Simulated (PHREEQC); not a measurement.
TMAH is added in steps, without added water, to 1 kg of water holding 0.0016 mol/kgw K2CO3 and 4.6e-05 mol/kgw H3AsO3, at 25 °C. The system is closed to oxygen. No CO2 enters from the air. Only these solids could form: Arsenolite.

Base run: PHREEQC, ion-association model, wateq4f.dat. Each further column changes one thing. The table gives pH.

```
TMAH added (mol)   base  H3AsO3 from 4.6e-05 to 5.06e-05 mol/kgw  temperature from 25 to 5 °C  K2CO3 replaced by KCl at the same molality  no solid may form
----------------  -----  ---------------------------------------  ---------------------------  ------------------------------------------  -----------------
0                 10.61                                    10.60                        11.11                                        6.69              10.61
0.0012            11.09                                    11.09                        11.79                                       11.04              11.09
0.003             11.44                                    11.44                        12.17                                       11.44              11.44
0.0048            11.64                                    11.64                        12.37                                       11.64              11.64
0.006             11.73                                    11.73                        12.46                                       11.73              11.73
0.0072            11.81                                    11.81                        12.54                                       11.81              11.81
0.009             11.90                                    11.90                        12.63                                       11.90              11.90
0.0108            11.98                                    11.98                        12.71                                       11.98              11.98
0.012             12.02                                    12.02                        12.75                                       12.02              12.02
```

(CH3)4N+ isn't in the database: it is added as a free cation with an ion size of 4 Å. At this temperature some constants are extrapolated from 25 °C, and those without enthalpy data are left unchanged.
